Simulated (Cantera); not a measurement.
An adiabatic, constant-pressure homogeneous reactor starts with C2H4 : O2 : N2 = 1 : 2.5 : 9.4 (molar parts), at 1250 K and 6.70 bar. Integrator tolerance rtol = 1e-08.

Cantera simulation using GRI-Mech 3.0 (53 species, 325 reactions); the numbers are that mechanism's predictions, not measurements. GRI-Mech 3.0 was tuned for natural gas; its chemistry of ethylene as a main component is partial and can be far from experiment.

**Question.** What does this change do: initial temperature 1250 to 1498 K?

**Answer.** 
```json
[
 {"quantity": "time of steepest temperature rise", "before": "0.252 ms", "after": "7.42 µs"},
 {"quantity": "temperature at 2.00 s", "before": "2901 K", "after": "3005 K"},
 {"quantity": "equilibrium temperature", "before": "2901 K", "after": "3005 K"},
 {"quantity": "x(C2H4) at 2.00 s", "before": "<1e-12 (gas-phase equilibrium <1e-12)", "after": "<1e-12 (gas-phase equilibrium <1e-12)"},
 {"quantity": "x(O2) at 2.00 s", "before": "0.00599 (gas-phase equilibrium 0.00599)", "after": "0.00860 (gas-phase equilibrium 0.00860)"},
 {"quantity": "x(CH2CO) at 2.00 s", "before": "<1e-12 (gas-phase equilibrium <1e-12)", "after": "<1e-12 (gas-phase equilibrium <1e-12)"},
 {"quantity": "x(NO2) at 2.00 s", "before": "1.81e-6 (gas-phase equilibrium 1.81e-6)", "after": "2.72e-6 (gas-phase equilibrium 2.72e-6)"},
 {"quantity": "x(HO2) at 2.00 s", "before": "4.27e-6 (gas-phase equilibrium 4.27e-6)", "after": "6.59e-6 (gas-phase equilibrium 6.59e-6)"}
]
```
Above 3000 K some thermodynamic fits are extrapolated.
